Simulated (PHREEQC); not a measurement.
Synthetic water in mg/kgw, 20 °C, pH 2.76, pe 10.3:

```tsv
constituent	mg/kgw
Na	289
K	3.75
Ca	166
Mg	24.3
Cl	122
S(6) as SO4	1060
Cu(2)	43.4
Zn	14.2
Li	0.0259
```

Valence states are taken as typed.

The numbers come from PHREEQC with the ion-association model, wateq4f.dat.

Give the saturation index SI = log(IAP/K) of Mirabilite (Na2SO4:10H2O), Epsomite (MgSO4:7H2O), Gypsum (CaSO4:2H2O), Tenorite (CuO), Goslarite (ZnSO4:7H2O), Chalcanthite (CuSO4:5H2O), before anything precipitates. Which could form?

Mirabilite -4.99; Epsomite -3.64; Gypsum -0.61; Tenorite -5.89; Goslarite -4.50; Chalcanthite -3.32. All of them are undersaturated. (pH 2.76.)

A positive SI says that a solid can form, not how fast.
